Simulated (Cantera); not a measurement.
# Silicon oxide and oxynitride deposition: HMDSO + N₂O + H₂ + H₂O

Input: 1 mol HMDSO, 0.9 mol N₂O, a varied amount of H₂, 3.4 mol H₂O, held at 0.133 bar.

Equilibrium computed with Cantera from the NASA thermochemical tables; the gas is ideal and each condensed phase is pure. Candidate condensed phases: C, C₆H₆, C₇H₈, C₈H₁₈, H₂O, Si, SiC, SiO₂, Si₂N₂O, Si₃N₄; 151 gas species. The feed counts by its element totals alone. Mutual solubility and eutectic melting of coexisting phases are not modelled. The tables hold silica as quartz up to 1696 K and as liquid above; real silica turns to tridymite and cristobalite and melts near 1996 K. Gases not in the tables: Si(OH)₄. Kinetics and transport are ignored.

Stable condensed phases:

```
T in K \ n(H₂) in mol
         2.2 4.4 6.6 8.8  11  13  15  18  20  22
   1898    A   A   A   A   A   A   A   A   A   A
   1848    A   A   A   A   A   A   A   A   A   A
   1798    B   A   A   A   A   A   A   A   A   A
   1748    B   B   B   B   B   B   B   B   B   B
   1698    B   B   B   B   B   B   B   B   B   B
   1648    B   B   B   B   B   B   B   B   B   B
   1598    C   C   B   B   B   B   B   B   B   B
   1548    C   C   C   C   C   C   C   C   C   C
   1498    D   D   D   E   C   C   C   C   C   C
   1448    D   D   D   D   D   D   D   D   D   D
   1398    D   D   D   D   D   D   D   D   D   D
```

A: SiC; B: SiC + Si₂N₂O; C: C + SiC + Si₂N₂O; D: C + SiO₂ + Si₂N₂O; E: C + SiC + SiO₂ + Si₂N₂O.
